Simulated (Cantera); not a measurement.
An isothermal, constant-pressure homogeneous reactor starts with C2H4 : O2 : N2 = 0.014 : 0.0029 : 1 (molar parts), equivalence ratio 14, at 900 K and 7500 Torr. Integrator tolerance rtol = 1e-08.

Cantera simulation using GRI-Mech 3.0 (53 species, 325 reactions); the numbers are that mechanism's predictions, not measurements. GRI-Mech 3.0 was tuned for natural gas; its chemistry of ethylene as a main component is partial and can be far from experiment. GRI-Mech 3.0 stops at C3 and has no aromatics, soot or wall deposition, so with more carbon than oxygen in the feed, carbon stays in small species such as C2H2 where larger ones or solid carbon would form. Below about 1000 K GRI-Mech 3.0 lacks low-temperature oxidation paths.

### Question
What does this change do: 0.0013 parts CH4 added?

### Answer
```json
[
 {"quantity": "x(C2H4) at 5.00 s", "before": "0.0138 (gas-phase equilibrium 0.00338)", "after": "0.0113 (gas-phase equilibrium 0.00354)"},
 {"quantity": "x(O2) at 5.00 s", "before": "0.00285 (gas-phase equilibrium <1e-12)", "after": "4.54e-10 (gas-phase equilibrium <1e-12)"},
 {"quantity": "x(H2O2) at 5.00 s", "before": "<1e-12 (gas-phase equilibrium <1e-12)", "after": "<1e-12 (gas-phase equilibrium <1e-12)"},
 {"quantity": "x(CH2O) at 5.00 s", "before": "1.18e-11 (gas-phase equilibrium 3.01e-12)", "after": "0.000234 (gas-phase equilibrium 3.33e-12)"},
 {"quantity": "x(HCO) at 5.00 s", "before": "<1e-12 (gas-phase equilibrium <1e-12)", "after": "1.32e-12 (gas-phase equilibrium <1e-12)"},
 {"quantity": "x(NO) at 5.00 s", "before": "<1e-12 (gas-phase equilibrium <1e-12)", "after": "<1e-12 (gas-phase equilibrium <1e-12)"}
]
```
